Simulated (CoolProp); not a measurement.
The fluid at 419.32 K and 2.42 MPa is throttled through a valve to 0.331 MPa with no heat exchange. The same conditions are run with several fluids, on thermodynamics alone (safety and materials aside).

The numbers come from the reference Helmholtz-energy equation of state of each fluid (toluene: Lemmon 2006; octamethyltrisiloxane (MDM): Thol 2017; the fluoroketone C6F12O (FK-5-1-12): McLinden 2015; n-dodecane: Lemmon 2004; n-heptane: Span 2003) in CoolProp.

```tsv
fluid	temperature change (K)	final phase	final density (kg/m³)
toluene	+0.5	liquid	741
octamethyltrisiloxane (MDM)	+0.4	liquid	684
the fluoroketone C6F12O (FK-5-1-12)	-58.0	two-phase, vapour fraction 0.940	43.4
n-dodecane	+0.6	liquid	654
n-heptane	-1.6	two-phase, vapour fraction 0.019	289
```
